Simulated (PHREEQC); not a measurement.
Part of a PHREEQC output (ion-association model, wateq4f.dat) (species under 1e-09 mol/kgw left out):

```
Initial solution 1.

-----------------------------Solution composition------------------------------

	Elements           Molality       Moles

	Al                3.800e-03   3.800e-03
	Ni                3.400e-02   3.400e-02
	S(6)              5.270e-02   5.270e-02

----------------------------Description of solution----------------------------

                                       pH  =   1.947      Charge balance
                                       pe  =   4.000
                        Activity of water  =   0.999
                 Ionic strength (mol/kgw)  =   1.063e-01
                       Mass of water (kg)  =   1.000e+00
                 Total alkalinity (eq/kg)  =  -2.600e-02
                       Temperature (°C)  =  25.00
                  Electrical balance (eq)  =  -6.939e-18
 Percent error, 100*(Cat-|An|)/(Cat+|An|)  =  -0.00
                               Iterations  =  11
                                  Total H  = 1.110384e+02
                                  Total O  = 5.571702e+01

----------------------------Distribution of species----------------------------

                                               Log       Log       Log    mole V
   Species          Molality    Activity  Molality  Activity     Gamma  cm³/mol

   H+              1.374e-02   1.130e-02    -1.862    -1.947    -0.085      0.00
   H2O             5.551e+01   9.985e-01     1.744    -0.001     0.000     18.07
Al            3.800e-03
   AlSO4+          2.642e-03   2.040e-03    -2.578    -2.690    -0.112     (0)
   Al(SO4)2-       7.195e-04   5.557e-04    -3.143    -3.255    -0.112     (0)
   Al+3            4.331e-04   7.490e-05    -3.363    -4.125    -0.762     (0)
   AlHSO4+2        5.588e-06   2.045e-06    -5.253    -5.689    -0.437     (0)
   AlOH+2          1.734e-07   6.572e-08    -6.761    -7.182    -0.421     (0)
Ni            3.400e-02
   Ni+2            2.124e-02   7.774e-03    -1.673    -2.109    -0.437     (0)
   NiSO4           1.274e-02   1.306e-02    -1.895    -1.884     0.011     (0)
   Ni(SO4)2-2      1.650e-05   6.039e-06    -4.782    -5.219    -0.437     (0)
S(6)          5.270e-02
   SO4-2           2.358e-02   8.613e-03    -1.627    -2.065    -0.437     (0)
   NiSO4           1.274e-02   1.306e-02    -1.895    -1.884     0.011     (0)
   HSO4-           1.226e-02   9.466e-03    -1.912    -2.024    -0.112     (0)
   AlSO4+          2.642e-03   2.040e-03    -2.578    -2.690    -0.112     (0)
   Al(SO4)2-       7.195e-04   5.557e-04    -3.143    -3.255    -0.112     (0)
   Ni(SO4)2-2      1.650e-05   6.039e-06    -4.782    -5.219    -0.437     (0)
   AlHSO4+2        5.588e-06   2.045e-06    -5.253    -5.689    -0.437     (0)

------------------------------Saturation indices-------------------------------

  Phase               SI** log IAP   log K(298 K,   1 atm)

  Al(OH)3(a)       -9.09      1.71   10.80  Al(OH)3
  Basaluminite    -21.81      0.89   22.70  Al4(OH)10SO4
  Boehmite         -6.87      1.71    8.58  AlOOH
  Bunsenite       -10.67      1.78   12.45  NiO
  Diaspore         -5.17      1.71    6.88  AlOOH
  Gibbsite         -6.40      1.71    8.11  Al(OH)3
  H2(g)           -11.89    -15.04   -3.15  H2
  H2O(g)           -1.51     -0.00    1.51  H2O
  Jurbanite        -1.01     -4.24   -3.23  AlOHSO4
  Morenosite       -1.82     -4.18   -2.36  NiSO4:7H2O
  Ni(OH)2          -9.02      1.78   10.80  Ni(OH)2
  Ni4(OH)6SO4     -30.83      1.17   32.00  Ni4(OH)6SO4
  O2(g)           -59.40    -62.29   -2.89  O2
  Retgersite       -2.14     -4.18   -2.04  NiSO4:6H2O

**For a gas, SI = log10(fugacity). Fugacity = pressure * phi / 1 atm.
  For ideal gases, phi = 1.
```

Problem. What share of the S does its main species hold, and what mean charge does dissolved S carry?

Solution. SO4-2 holds 45 % of the S; over all its species the charge per S is -1.09.

Precipitation was switched off in this run. Complexes and solids missing from the database can't appear. Rows of some solids may be left out of the saturation table. The pe isn't typed and stays at its default of 4, so the indices of metals, sulfur and redox gases mean little.
